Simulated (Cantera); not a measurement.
Cantera with NASA thermochemical tables; ideal gases at 1 bar, condensed phases pure. Values are per mole of reaction as written; species without (g) are pure solids or liquids, kept so even where they would boil at 1 bar. VN, VO: taken at fixed stoichiometry.

3 VN + O3(g) → 3 VO + 3 N(g), with ΔH° = 632.4 kJ and ΔS° = 226.5 J/K at 300 K.

Q: How far is the shortcut ΔG° ≈ ΔH°(300 K) − T·ΔS°(300 K) from the full temperature-dependent value at 650, 850, 1050, 1250, 1450, 1650, 1850 K?

A: 
```
T (K)  shortcut (kJ)  full (kJ)  difference (kJ)  difference in log10 K
-----  -------------  ---------  ---------------  ---------------------
650            485.2      479.4              5.8                  -0.46
850            439.9      427.9             12.0                  -0.73
1050           394.6      375.2             19.4                  -0.96
1250           349.2      321.4             27.9                  -1.16
1450           303.9      266.6             37.3                  -1.34
1650           258.6      211.0             47.7                  -1.51
1850           213.3      154.6             58.7                  -1.66
```
The shortcut ignores the heat-capacity change of the reaction.
